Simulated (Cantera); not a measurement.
Input (Python, Cantera) and output of one run.

```python
import numpy as np
import cantera as ct

gas_names = """
    C CF CF2 CF3 CF4 CH CHF3 CH2 CH2F2 CH3 CH3F CH4 C2 C2F2 C2F4 C2H C2HF C2H2,acetylene C2H2,vinylidene
    C2H3,vinyl C2H4 C2H5 C2H6 C3 C3H3,propargyl C3H4,allene C3H4,propyne C3H4,cyclo- C3H5,allyl
    C3H6,propylene C3H6,cyclo- C3H7,n-propyl C3H7,i-propyl C3H8 C4 C4H2 C4H4,1,3-cyclo- C4H6,butadiene
    C4H6,2-butyne C4H6,cyclo- C4H8,1-butene C4H8,cis2-buten C4H8,tr2-butene C4H8,isobutene C4H8,cyclo-
    C4H9,n-butyl C4H9,i-butyl C4H9,s-butyl C4H9,t-butyl C4H10,isobutane C4H10,n-butane C5 C5H6,1,3cyclo-
    C5H8,cyclo- C5H10,1-pentene C5H10,cyclo- C5H11,pentyl C5H11,t-pentyl C5H12,n-pentane C5H12,i-pentane
    CH3C(CH3)2CH3 C6H2 C6H5,phenyl C6H6 C6H10,cyclo- C6H12,1-hexene C6H12,cyclo- C6H13,n-hexyl
    C7H7,benzyl C7H8 C7H14,1-heptene C7H15,n-heptyl C7H16,n-heptane C8H8,styrene C8H10,ethylbenz
    C8H16,1-octene C8H17,n-octyl C8H18,isooctane C8H18,n-octane C9H19,n-nonyl C10H8,naphthale
    C10H21,n-decyl C12H9,o-bipheny C12H10,bipheny F F2 H HF H2 H2F2 H3F3 H4F4 H5F5 H6F6 H7F7
""".split()
cond_names = """
    C(gr) C6H6(L) C7H8(L) C8H18(L),n-octa
""".split()


def load(file, names, dense=False):
    # The tables refer to 1 bar. Condensed volumes are neglected.
    table = {s.name: s for s in ct.Species.list_from_file(file)}
    out = []
    for n in names:
        d = dict(table[n].input_data)
        d["thermo"] = dict(d["thermo"], **{"reference-pressure": 1e5})
        if dense:
            d["equation-of-state"] = {"model": "constant-volume", "density": "1e6 g/cm^3"}
        out.append(ct.Species.from_dict(d))
    return out


gas = ct.Solution(thermo="ideal-gas", species=load("nasa_gas.yaml", gas_names))
cond = {s.name: ct.Solution(thermo="fixed-stoichiometry", species=[s], name=s.name)
        for s in load("nasa_condensed.yaml", cond_names, dense=True)}
atoms = {
    'CHF3': {'C': 1, 'H': 1, 'F': 3},
    'F2': {'F': 2},
    'H2': {'H': 2},
}
top_T = {'C(gr)': 4500}  # K; cautious upper limits of use, not melting points


def equilibrate(T, P, feed):
    n = {}
    for name, mol in feed.items():
        for a, k in atoms[name].items():
            n[a] = n.get(a, 0.0) + k * mol
    gas.TPX = T, P, n
    mass = sum(n.values()) * gas.mean_molecular_weight
    gas.equilibrate("TP")
    valid = [c for c in cond.values() if c.min_temp <= T <= top_T.get(c.name, c.max_temp)]
    mix = ct.Mixture([(gas, mass / gas.mean_molecular_weight)] + [(c, 0.0) for c in valid])
    mix.T, mix.P = T, P
    mix.equilibrate("TP", solver="gibbs", rtol=1e-10, max_steps=50000)
    return mix


results = []
feed = {'CHF3': 1, 'F2': 0.072, 'H2': 0.1}  # mol
P = 12  # Pa
for T in [750, 850, 950, 1050, 1150, 1250, 1350, 1450, 1550, 1650, 1750, 1850, 1950, 2050]:
    mix = equilibrate(T, P, feed)
    results.append((T, P, feed, dict(zip(mix.species_names, mix.species_moles))))
    x = sorted(zip(gas.X, gas.species_names), reverse=True)
    print(f"T = {T:g} K  P = {P:g} Pa  gas = {mix.phase_moles(0):.4g} mol")
    print("   x: " + "  ".join(f"{s} {v:.3e}" for v, s in x if v > 0.001))
    print("   condensed (mol): " + ("  ".join(f"{mix.phase(i).name} {mix.phase_moles(i):.4g}"
          for i in range(1, mix.n_phases) if mix.phase_moles(i) > 1e-12) or "none"))
```

Output:

```
T = 750 K  P = 12 Pa  gas = 1.686 mol
   x: HF 7.117e-01  CF4 2.883e-01
   condensed (mol): C(gr) 0.514
T = 850 K  P = 12 Pa  gas = 1.686 mol
   x: HF 7.117e-01  CF4 2.883e-01
   condensed (mol): C(gr) 0.514
T = 950 K  P = 12 Pa  gas = 1.686 mol
   x: HF 7.117e-01  CF4 2.883e-01
   condensed (mol): C(gr) 0.514
T = 1050 K  P = 12 Pa  gas = 1.686 mol
   x: HF 7.117e-01  CF4 2.883e-01
   condensed (mol): C(gr) 0.514
T = 1150 K  P = 12 Pa  gas = 1.686 mol
   x: HF 7.117e-01  CF4 2.883e-01
   condensed (mol): C(gr) 0.514
T = 1250 K  P = 12 Pa  gas = 1.686 mol
   x: HF 7.117e-01  CF4 2.882e-01
   condensed (mol): C(gr) 0.514
T = 1350 K  P = 12 Pa  gas = 1.686 mol
   x: HF 7.116e-01  CF4 2.881e-01
   condensed (mol): C(gr) 0.5139
T = 1450 K  P = 12 Pa  gas = 1.688 mol
   x: HF 7.111e-01  CF4 2.873e-01
   condensed (mol): C(gr) 0.5134
T = 1550 K  P = 12 Pa  gas = 1.693 mol
   x: HF 7.087e-01  CF4 2.840e-01  CF2 4.280e-03  F 2.848e-03
   condensed (mol): C(gr) 0.5115
T = 1650 K  P = 12 Pa  gas = 1.716 mol
   x: HF 6.994e-01  CF4 2.719e-01  CF2 1.552e-02  F 1.249e-02
   condensed (mol): C(gr) 0.5058
T = 1750 K  P = 12 Pa  gas = 1.788 mol
   x: HF 6.710e-01  CF4 2.364e-01  CF2 4.603e-02  F 4.514e-02  CF3 1.357e-03
   condensed (mol): C(gr) 0.4923
T = 1850 K  P = 12 Pa  gas = 1.989 mol
   x: HF 6.032e-01  CF4 1.570e-01  F 1.322e-01  CF2 1.050e-01  CF3 2.308e-03
   condensed (mol): C(gr) 0.4738
T = 1950 K  P = 12 Pa  gas = 2.391 mol
   x: HF 5.019e-01  F 2.895e-01  CF2 1.527e-01  CF4 5.267e-02  CF3 2.156e-03  CF 1.043e-03
   condensed (mol): C(gr) 0.5013
T = 2050 K  P = 12 Pa  gas = 2.762 mol
   x: F 4.375e-01  HF 4.345e-01  CF2 1.185e-01  CF4 6.051e-03  CF 2.583e-03
   condensed (mol): C(gr) 0.6465
```

These are equilibrium values from Cantera (NASA tables, ideal gas, pure condensed phases), not measurements of a reactor. Condensed phases not in the tables: fluorocarbon polymer. Gases not in the tables: C2F6 and larger saturated fluorocarbons.
